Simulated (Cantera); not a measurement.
Standard-state values (1 bar) from the NASA 1993 polynomials, evaluated with Cantera. Values are per mole of reaction as written; species without (g) are pure solids or liquids, kept so even where they would boil at 1 bar.

3 NH3(g) + 5 O3(g) + 9 Cs(g) ⇌ 9 CsOH + 3 NO2(g), with ΔH° = -4907.2 kJ and ΔS° = -1743.1 J/K at 300 K.

### Question
How far is the shortcut ΔG° ≈ ΔH°(300 K) − T·ΔS°(300 K) from the full temperature-dependent value at 1073, 1098, 1123, 1148, 1173, 1198, 1223, 1248, 1273, 1298 K?

### Answer
| T (K) | shortcut (kJ) | full (kJ) | difference (kJ) | difference in log10 K | condensed phases |
|---|---|---|---|---|---|
| 1073 | -3036.8 | -3320.6 | 283.8 | -13.82 | CsOH(l) |
| 1098 | -2993.2 | -3291.3 | 298.0 | -14.18 | CsOH(l) |
| 1123 | -2949.6 | -3262.1 | 312.4 | -14.53 | CsOH(l) |
| 1148 | -2906.1 | -3233.0 | 327.0 | -14.88 | CsOH(l) |
| 1173 | -2862.5 | -3204.1 | 341.6 | -15.21 | CsOH(l) |
| 1198 | -2818.9 | -3175.3 | 356.4 | -15.54 | CsOH(l) |
| 1223 | -2775.3 | -3146.7 | 371.3 | -15.86 | CsOH(l) |
| 1248 | -2731.8 | -3118.1 | 386.4 | -16.17 | CsOH(l) |
| 1273 | -2688.2 | -3089.7 | 401.6 | -16.48 | CsOH(l) |
| 1298 | -2644.6 | -3061.5 | 416.9 | -16.78 | CsOH(l) |
The shortcut ignores heat capacities and the phase changes listed.
